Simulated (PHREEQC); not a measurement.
Solution (25 °C): 0.03 mol/kgw HF, 0.0015 mol/kgw KF and 0.0014 mol/kgw (NH4)2SiF6. Closed to the air; pH follows from the charge balance.

The numbers come from PHREEQC with the ion-association model, wateq4f.dat.

Task: Give the saturation index SI = log(IAP/K) of Quartz (SiO2), Chalcedony (SiO2), before anything precipitates. Which could form?

Result: Quartz -5.26; Chalcedony -5.69. All of them are undersaturated. (pH 2.46.)

wateq4f.dat counts part of the HF as a dimer, H2F2, which phreeqc.dat doesn't know; its constant is uncertain. SiF6-2 is the database's only silicon fluoride.

A positive SI says that a solid can form, not how fast.
